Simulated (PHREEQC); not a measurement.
**Buffer: speciation**

Consider water at 19 °C with 0.045 mol NaHSO4, 0.029 mol Na2CO3 and 0.005 mol NaCl per kg of water. Closed to the air; pH follows from the charge balance.

Equilibrium calculation in PHREEQC: ion-association model, wateq4f.dat.

Q: Give the saturation index SI = log(IAP/K) of Nahcolite (NaHCO3), Halite (NaCl), Mirabilite (Na2SO4:10H2O), before anything precipitates. Which could form?

A: Nahcolite -2.52; Halite -5.11; Mirabilite -2.72. All of them are undersaturated. (pH 6.16.)
